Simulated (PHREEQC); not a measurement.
PHREEQC input (ion-association model, wateq4f.dat):

```
SOLUTION 1
  temp 25
  units mol/kgw
  pH 7 charge
  S(6) 0.25
  Cl 0.036
  Li 0.036
  Mn(2) 0.12
  C(4) 1 CO2(g) 0
END
```

Output (species under 1e-12 mol/kgw left out):

```
Initial solution 1.

-----------------------------Solution composition------------------------------

	Elements           Molality       Moles

	C(4)              3.080e-02   3.080e-02  Equilibrium with CO2(g)
	Cl                3.600e-02   3.600e-02
	Li                3.600e-02   3.600e-02
	Mn(2)             1.200e-01   1.200e-01
	S(6)              2.500e-01   2.500e-01

----------------------------Description of solution----------------------------

                                       pH  =   1.075      Charge balance
                                       pe  =   4.000
                        Activity of water  =   0.991
                 Ionic strength (mol/kgw)  =   4.350e-01
                       Mass of water (kg)  =   1.000e+00
                 Total alkalinity (eq/kg)  =  -2.600e-01
                       Total CO2 (mol/kg)  =   3.080e-02
                       Temperature (°C)  =  25.00
                  Electrical balance (eq)  =  -4.887e-11
 Percent error, 100*(Cat-|An|)/(Cat+|An|)  =  -0.00
                               Iterations  =  10
                                  Total H  = 1.112724e+02
                                  Total O  = 5.656782e+01

----------------------------Distribution of species----------------------------

                                               Log       Log       Log    mole V
   Species          Molality    Activity  Molality  Activity     Gamma  cm³/mol

   H+              1.094e-01   8.413e-02    -0.961    -1.075    -0.114      0.00
   H2O             5.551e+01   9.909e-01     1.744    -0.004     0.000     18.07
C(4)          3.080e-02
   CO2             3.080e-02   3.405e-02    -1.511    -1.468     0.044     (0)
   MnHCO3+         4.628e-07   3.191e-07    -6.335    -6.496    -0.161     (0)
   HCO3-           2.549e-07   1.783e-07    -6.594    -6.749    -0.155     (0)
Cl            3.600e-02
   Cl-             3.338e-02   2.181e-02    -1.476    -1.661    -0.185     (0)
   MnCl+           2.587e-03   1.784e-03    -2.587    -2.749    -0.161     (0)
   MnCl2           1.537e-05   1.699e-05    -4.813    -4.770     0.044     (0)
   MnCl3-          1.480e-07   1.021e-07    -6.830    -6.991    -0.161     (0)
Li            3.600e-02
   Li+             3.408e-02   2.434e-02    -1.467    -1.614    -0.146     (0)
   LiSO4-          1.917e-03   1.322e-03    -2.717    -2.879    -0.161     (0)
Mn(2)         1.200e-01
   Mn+2            7.722e-02   2.008e-02    -1.112    -1.697    -0.585     (0)
   MnSO4           4.018e-02   4.441e-02    -1.396    -1.353     0.044     (0)
   MnCl+           2.587e-03   1.784e-03    -2.587    -2.749    -0.161     (0)
   MnCl2           1.537e-05   1.699e-05    -4.813    -4.770     0.044     (0)
   MnHCO3+         4.628e-07   3.191e-07    -6.335    -6.496    -0.161     (0)
   MnCl3-          1.480e-07   1.021e-07    -6.830    -6.991    -0.161     (0)
   MnOH+           8.815e-12   6.078e-12   -11.055   -11.216    -0.161     (0)
S(6)          2.500e-01
   HSO4-           1.506e-01   1.017e-01    -0.822    -0.992    -0.170     (0)
   SO4-2           5.729e-02   1.244e-02    -1.242    -1.905    -0.663     (0)
   MnSO4           4.018e-02   4.441e-02    -1.396    -1.353     0.044     (0)
   LiSO4-          1.917e-03   1.322e-03    -2.717    -2.879    -0.161     (0)

------------------------------Saturation indices-------------------------------

  Phase               SI** log IAP   log K(298 K,   1 atm)

  Birnessite      -33.01     10.59   43.60  MnO2
  CO2(g)            0.00     -1.47   -1.47  CO2
  H2(g)           -10.15    -13.30   -3.15  H2
  H2O(g)           -1.51     -0.00    1.51  H2O
  Hausmannite     -49.54     11.49   61.03  Mn3O4
  Manganite       -19.82      5.52   25.34  MnOOH
  MnCl2:4H2O       -7.75     -5.04    2.71  MnCl2:4H2O
  MnSO4            -6.27     -3.60    2.67  MnSO4
  Nsutite         -31.97     10.59   42.56  MnO2
  O2(g)           -62.90    -65.79   -2.89  O2
  Pyrochroite     -14.76      0.44   15.20  Mn(OH)2
  Pyrolusite      -30.79     10.59   41.38  MnO2
  Rhodochrosite    -6.57    -17.70  -11.13  MnCO3
  Rhodochrosite(d)  -7.31    -17.70  -10.39  MnCO3

**For a gas, SI = log10(fugacity). Fugacity = pressure * phi / 1 atm.
  For ideal gases, phi = 1.
```

No solid was allowed to form. Rows of some solids may be left out of the saturation table. The pe isn't typed and stays at its default of 4, so the indices of metals, sulfur and redox gases mean little.
